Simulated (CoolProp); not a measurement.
R1234ze(Z) at 406.88 K and 0.334 MPa is throttled through a valve to 0.22 MPa with no heat exchange. Each further row changes one setting.

Values from CoolProp's reference Helmholtz-energy equation of state, Akasaka 2019.

| case | temperature change (K) | final density (kg/m³) |
|---|---|---|
| as stated | -1.5 | 7.66 |
| outlet pressure 0.066 MPa | ___ | ___ |
| outlet pressure 0.286 MPa | ___ | ___ |

### Question
Fill in the missing entries.

### Answer

- outlet pressure 0.066 MPa, temperature change (K): -3.6
- outlet pressure 0.066 MPa, final density (kg/m³): 2.26
- outlet pressure 0.286 MPa, temperature change (K): -0.6
- outlet pressure 0.286 MPa, final density (kg/m³): 10.0
